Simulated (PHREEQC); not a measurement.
Predominance of Cu at 25 °C: total Cu 2e-05 mol/kgw, in an inert sodium salt; pH is set by adding NaOH or an inert acid, and the ionic strength runs from 0.10 to 0.24 mol/kgw over the map. No CO2 enters from the air. The second axis is pe, inside the stability field of water, with full redox equilibrium. Solids allowed: Tenorite, CuMetal, Cuprite. Others were left out.  Each point names the form that holds most of the Cu.

Computed with PHREEQC (ion-association model, wateq4f.dat).

Question: Which form predominates at each of these points? (1) pH 3, pe 6.5 (Eh 0.38 V); (2) pH 1, pe 0.5 (Eh 0.03 V); (3) pH 9, pe 6.5 (Eh 0.38 V); (4) pH 8, pe 6.5 (Eh 0.38 V); (5) pH 9, pe 0.5 (Eh 0.03 V); (6) pH 12, pe -2.5 (Eh -0.15 V).

Answer: (1) Cu+2; (2) CuMetal (solid); (3) Tenorite (solid); (4) Tenorite (solid); (5) Cuprite (solid); (6) Cuprite (solid).

Phases and species missing from the database can't appear, and slow reactions may keep a real system off this map.
